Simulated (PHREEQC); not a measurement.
PHREEQC input (ion-association model, phreeqc.dat):

```
SOLUTION 1
  temp 20
  units mmol/kgw
  pH 7 charge
  Cl 1.656
  Al 0.072
  Cu(2) 0.22
END
```

Output:

```
Initial solution 1.

-----------------------------Solution composition------------------------------

	Elements           Molality       Moles

	Al                7.200e-05   7.200e-05
	Cl                1.656e-03   1.656e-03
	Cu(2)             2.200e-04   2.200e-04

----------------------------Description of solution----------------------------

                                       pH  =   3.020      Charge balance
                                       pe  =   4.000
    Specific Conductance (µS/cm,  20°C)  = 439
                        Density (g/cm³)  =   0.99826
                               Volume (L)  =   1.00182
                        Activity of water  =   1.000
                 Ionic strength (mol/kgw)  =   2.090e-03
                       Mass of water (kg)  =   1.000e+00
                 Total alkalinity (eq/kg)  =  -1.000e-03
                       Temperature (°C)  =  20.00
                  Electrical balance (eq)  =   2.392e-17
 Percent error, 100*(Cat-|An|)/(Cat+|An|)  =   0.00
                               Iterations  =  12
                                  Total H  = 1.110134e+02
                                  Total O  = 5.550622e+01

----------------------------Distribution of species----------------------------

                                               Log       Log       Log    mole V
   Species          Molality    Activity  Molality  Activity     Gamma  cm³/mol

   H+              1.000e-03   9.546e-04    -3.000    -3.020    -0.020      0.00
   OH-             7.543e-12   7.171e-12   -11.122   -11.144    -0.022     -4.32
   H2O             5.551e+01   9.999e-01     1.744    -0.000     0.000     18.05
Al            7.200e-05
   Al+3            7.157e-05   4.692e-05    -4.145    -4.329    -0.183    -41.85
   AlOH+2          4.280e-07   3.514e-07    -6.369    -6.454    -0.086    -27.53
   Al(OH)2+        1.933e-09   1.840e-09    -8.714    -8.735    -0.021     (0)
   Al(OH)3         1.941e-13   1.941e-13   -12.712   -12.712     0.000     (0)
   Al(OH)4-        3.791e-16   3.607e-16   -15.421   -15.443    -0.022     (0)
Cl            1.656e-03
   Cl-             1.655e-03   1.574e-03    -2.781    -2.803    -0.022     17.92
   CuCl+           6.266e-07   5.959e-07    -6.203    -6.225    -0.022      2.03
   CuCl2           4.765e-10   4.768e-10    -9.322    -9.322     0.000     24.79
   CuCl3-          2.559e-15   2.433e-15   -14.592   -14.614    -0.022     (0)
   CuCl4-2         2.080e-20   1.706e-20   -19.682   -19.768    -0.086     (0)
Cu(2)         2.200e-04
   Cu+2            2.194e-04   1.804e-04    -3.659    -3.744    -0.085    -26.52
   CuCl+           6.266e-07   5.959e-07    -6.203    -6.225    -0.022      2.03
   CuOH+           1.987e-09   1.890e-09    -8.702    -8.724    -0.022     (0)
   CuCl2           4.765e-10   4.768e-10    -9.322    -9.322     0.000     24.79
   Cu(OH)2         4.135e-12   4.137e-12   -11.384   -11.383     0.000     (0)
   Cu2(OH)2+2      1.153e-12   9.435e-13   -11.938   -12.025    -0.087     (0)
   CuCl3-          2.559e-15   2.433e-15   -14.592   -14.614    -0.022     (0)
   CuCl4-2         2.080e-20   1.706e-20   -19.682   -19.768    -0.086     (0)
   Cu(OH)3-        2.745e-22   2.611e-22   -21.561   -21.583    -0.022     (0)
   Cu(OH)4-2       6.670e-32   5.457e-32   -31.176   -31.263    -0.087     (0)
H(0)          1.357e-17
   H2              6.783e-18   6.786e-18   -17.169   -17.168     0.000     28.61
O(0)          0.000e+00
   O2              0.000e+00   0.000e+00   -59.685   -59.684     0.000     29.98

------------------------------Saturation indices-------------------------------

  Phase               SI** log IAP   log K(293 K,   1 atm)

  Al(OH)3(a)       -6.40      4.73   11.13  Al(OH)3
  Gibbsite         -3.66      4.73    8.40  Al(OH)3
  H2(g)           -14.08    -17.17   -3.09  H2
  H2O(g)           -1.63     -0.00    1.63  H2O
  O2(g)           -56.83    -59.68   -2.85  O2

**For a gas, SI = log10(fugacity). Fugacity = pressure * phi / 1 atm.
  For ideal gases, phi = 1.
```

Precipitation was switched off in this run. Complexes and solids missing from the database can't appear. Rows of some solids may be left out of the saturation table. The pe isn't typed and stays at its default of 4, so the indices of metals, sulfur and redox gases mean little.
